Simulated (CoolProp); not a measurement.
A single-stage vapour-compression cycle with the fluid: evaporating at 277.15 K (dew point), condensing at 346.15 K (bubble point), superheat 2 K, subcooling 0 K, compressor efficiency 0.75, no pressure losses. The same conditions are run with several fluids, on thermodynamics alone (safety and materials aside).

The numbers come from the reference Helmholtz-energy equation of state of each fluid (n-pentane: Thol 2019; R1234ze(E): Thol 2016; propane: Lemmon 2009; n-perfluorohexane: Gao 2022; R236FA: Pan 2012; isopentane: Lemmon 2006) in CoolProp.

| fluid | cooling COP | pressure ratio | discharge temperature (K) | refrigerating effect (kJ/kg) | volumetric capacity (kJ/m³) |
|---|---|---|---|---|---|
| n-pentane | 2.12 | 10.5 | 346.1 | 220 | 204 |
| R1234ze(E) | 1.73 | 6.88 | 354.7 | 83.3 | 1110 |
| propane | 1.67 | 5.12 | 363.9 | 170 | 1960 |
| n-perfluorohexane | 1.18 | 15.7 | 346.1 | 26.2 | 41.4 |
| R236FA | 1.73 | 8.35 | 346.1 | 70.0 | 613 |
| isopentane | 2.07 | 9.40 | 346.2 | 202 | 263 |

The compression ends wet for: n-pentane; n-perfluorohexane; R236FA; isopentane.
